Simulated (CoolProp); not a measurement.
The fluid at 398.56 K and 0.0454 MPa flows at 2.1 m/s in a round tube of 50 mm bore and 1.5 µm roughness, fully developed (64/Re and Nu = 3.66 if laminar; Colebrook and Gnielinski if turbulent). The same conditions are run with several fluids, on thermodynamics alone (safety and materials aside).

The numbers come from the reference Helmholtz-energy equation of state of each fluid (m-xylene: Zhou 2012; oxygen: Schmidt 1985; R1234ze(E): Thol 2016; water: Wagner 2002; propylene: Lemmon 2013) in CoolProp.

Q: Rank m-xylene, oxygen, R1234ze(E), water, propylene by Reynolds number, highest first.

A: m-xylene (18200), R1234ze(E) (10000), propylene (5310), water (1960), oxygen (1790)

| fluid | Darcy friction factor | pressure drop (Pa/m) | heat-transfer coefficient (W/(m² K)) | mass flow (kg/h) |
|---|---|---|---|---|
| m-xylene | 0.0266 | 1.74 | 17.7 | 22.1 |
| oxygen | 0.0358 | 0.692 | 2.48 | 6.51 |
| R1234ze(E) | 0.0309 | 2.14 | 13.5 | 23.3 |
| water | 0.0326 | 0.357 | 1.94 | 3.68 |
| propylene | 0.0368 | 0.938 | 10.1 | 8.58 |

Above 300 K oxygen's equation is extrapolated.

Transport values come from each fluid's own correlations; those of R1234ze(E), propylene are estimates that may be off by 10 % or more.
